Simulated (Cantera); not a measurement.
Input (Python, Cantera) and output of one run.

```python
import numpy as np
import cantera as ct

gas_names = """
    NH3 H2O N2 Cs NO2 H2
""".split()
cond_names = """
    CsOH(a) CsOH(b) CsOH(c) CsOH(L)
""".split()


def load(file, names, dense=False):
    # The tables refer to 1 bar. Condensed volumes are neglected.
    table = {s.name: s for s in ct.Species.list_from_file(file)}
    out = []
    for n in names:
        d = dict(table[n].input_data)
        d["thermo"] = dict(d["thermo"], **{"reference-pressure": 1e5})
        if dense:
            d["equation-of-state"] = {"model": "constant-volume", "density": "1e6 g/cm^3"}
        out.append(ct.Species.from_dict(d))
    return out


species = {s.name: s for s in load("nasa_gas.yaml", gas_names) + load("nasa_condensed.yaml", cond_names)}
# Each term lists the table entries of one substance; the one whose range holds T is used.
reactions = {
    '6 CsOH + 2 NH3(g) = 6 H2O(g) + N2(g) + 6 Cs(g)':
        [(-6, ['CsOH(a)', 'CsOH(b)', 'CsOH(c)', 'CsOH(L)']), (-2, ['NH3']), (6, ['H2O']), (1, ['N2']), (6, ['Cs'])],
    '4 Cs(g) + 2 NO2(g) + 2 H2(g) = 4 CsOH + N2(g)':
        [(-4, ['Cs']), (-2, ['NO2']), (-2, ['H2']), (4, ['CsOH(a)', 'CsOH(b)', 'CsOH(c)', 'CsOH(L)']), (1, ['N2'])],
}


def pick(names, T):
    return next(species[n] for n in names if species[n].thermo.min_temp <= T <= species[n].thermo.max_temp)


results = []
for label, terms in reactions.items():
    print(label)
    print("     T/K   dH/kJ  dS/(J/K)   dG/kJ   log10 K")
    for T in [723, 823, 923, 1023, 1123, 1223, 1323, 1423, 1523]:
        used = [(nu, pick(names, T)) for nu, names in terms]
        dH = sum(nu * s.thermo.h(T) for nu, s in used) / 1e6
        dS = sum(nu * s.thermo.s(T) for nu, s in used) / 1e3
        dG = dH - T * dS / 1e3
        logK = -dG * 1e6 / (ct.gas_constant * T * np.log(10))
        results.append((label, T, dH, dS, dG, logK, [s.name for _, s in used]))
        print(f"{T:8g} {dH:8.1f} {dS:8.1f} {dG:8.1f} {logK:8.2f}")
```

Result:

```
6 CsOH + 2 NH3(g) = 6 H2O(g) + N2(g) + 6 Cs(g)
     T/K   dH/kJ  dS/(J/K)   dG/kJ   log10 K
     723   1447.8   1098.3    653.8   -47.23
     823   1427.4   1071.8    545.3   -34.61
     923   1407.3   1048.8    439.3   -24.86
    1023   1387.5   1028.4    335.4   -17.13
    1123   1368.1   1010.3    233.5   -10.86
    1223   1349.0    994.0    133.3    -5.69
    1323   1330.2    979.2     34.7    -1.37
    1423   1311.7    965.8    -62.6     2.30
    1523   1293.6    953.5   -158.5     5.44
4 Cs(g) + 2 NO2(g) + 2 H2(g) = 4 CsOH + N2(g)
     T/K   dH/kJ  dS/(J/K)   dG/kJ   log10 K
     723  -1944.2   -664.3  -1464.0   105.76
     823  -1932.7   -649.3  -1398.3    88.75
     923  -1921.4   -636.4  -1334.0    75.49
    1023  -1910.4   -625.1  -1271.0    64.89
    1123  -1899.6   -614.9  -1209.0    56.23
    1223  -1888.8   -605.8  -1147.9    49.03
    1323  -1878.2   -597.5  -1087.8    42.95
    1423  -1867.8   -589.9  -1028.4    37.75
    1523  -1857.5   -582.9   -969.8    33.26
```

Standard-state values (1 bar) from the NASA 1993 polynomials, evaluated with Cantera. Condensed species are held in their standard states even where they would react or evaporate.
